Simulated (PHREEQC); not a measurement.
Part of a PHREEQC output (ion-association model, wateq4f.dat) (species under 1e-09 mol/kgw left out):

```
Initial solution 1.

-----------------------------Solution composition------------------------------

	Elements           Molality       Moles

	B                 1.300e-01   1.300e-01
	F                 2.930e-01   2.930e-01
	N(5)              3.300e-05   3.300e-05
	Si                3.700e-02   3.700e-02

----------------------------Description of solution----------------------------

                                       pH  =   1.164      Charge balance
                                       pe  =   4.000
                        Activity of water  =   0.996
                 Ionic strength (mol/kgw)  =   1.030e-01
                       Mass of water (kg)  =   1.000e+00
                 Total alkalinity (eq/kg)  =  -2.930e-01
                       Temperature (°C)  =  25.00
                  Electrical balance (eq)  =   1.013e-11
 Percent error, 100*(Cat-|An|)/(Cat+|An|)  =   0.00
                               Iterations  =  14
                                  Total H  = 1.114336e+02
                                  Total O  = 5.583938e+01

----------------------------Distribution of species----------------------------

                                               Log       Log       Log    mole V
   Species          Molality    Activity  Molality  Activity     Gamma  cm³/mol

   H+              8.314e-02   6.852e-02    -1.080    -1.164    -0.084      0.00
   H2O             5.551e+01   9.957e-01     1.744    -0.002     0.000     18.07
B             1.300e-01
   H3BO3           8.658e-02   8.866e-02    -1.063    -1.052     0.010     (0)
   BF4-            3.966e-02   2.943e-02    -1.402    -1.531    -0.130     (0)
   BF3OH-          2.942e-03   2.183e-03    -2.531    -2.661    -0.130     (0)
   BF2(OH)2-       8.109e-04   6.018e-04    -3.091    -3.221    -0.130     (0)
   BF(OH)3-        2.287e-06   1.697e-06    -5.641    -5.770    -0.130     (0)
   H2BO3-          1.003e-09   7.445e-10    -8.999    -9.128    -0.130     (0)
F             2.930e-01
   BF4-            3.966e-02   2.943e-02    -1.402    -1.531    -0.130     (0)
   SiF6-2          1.981e-02   7.384e-03    -1.703    -2.132    -0.429     (0)
   HF              4.826e-03   4.941e-03    -2.316    -2.306     0.010     (0)
   BF3OH-          2.942e-03   2.183e-03    -2.531    -2.661    -0.130     (0)
   BF2(OH)2-       8.109e-04   6.018e-04    -3.091    -3.221    -0.130     (0)
   F-              6.332e-05   4.808e-05    -4.198    -4.318    -0.120     (0)
   H2F2            6.214e-05   6.363e-05    -4.207    -4.196     0.010     (0)
   BF(OH)3-        2.287e-06   1.697e-06    -5.641    -5.770    -0.130     (0)
   HF2-            1.200e-06   9.116e-07    -5.921    -6.040    -0.120     (0)
N(5)          3.300e-05
   NO3-            3.300e-05   2.478e-05    -4.481    -4.606    -0.124     (0)
Si            3.700e-02
   SiF6-2          1.981e-02   7.384e-03    -1.703    -2.132    -0.429     (0)
   H4SiO4          1.719e-02   1.760e-02    -1.765    -1.755     0.010     (0)

------------------------------Saturation indices-------------------------------

  Phase               SI** log IAP   log K(298 K,   1 atm)

  Chalcedony        1.80     -1.75   -3.55  SiO2
  Cristobalite      1.84     -1.75   -3.59  SiO2
  H2(g)           -10.33    -13.48   -3.15  H2
  H2O(g)           -1.51     -0.00    1.51  H2O
  O2(g)           -62.53    -65.43   -2.89  O2
  Quartz            2.23     -1.75   -3.98  SiO2
  Silicagel         1.27     -1.75   -3.02  SiO2
  SiO2(a)           0.96     -1.75   -2.71  SiO2

**For a gas, SI = log10(fugacity). Fugacity = pressure * phi / 1 atm.
  For ideal gases, phi = 1.
```

### Question
What share of the F does its main species hold, and what mean charge does dissolved F carry?

### Answer
BF4- holds 54 % of the F; over all its species the charge per F is -0.28.

Precipitation was switched off in this run. Examples of supersaturated solids here: SiO2(a), Quartz (slow to form). Others may be too. Complexes and solids missing from the database can't appear. SiF6-2 is the database's only silicon fluoride. Real BF4- forms and hydrolyses slowly; the run takes it at equilibrium. Rows of some solids may be left out of the saturation table. The pe isn't typed and stays at its default of 4, so the indices of metals, sulfur and redox gases mean little.
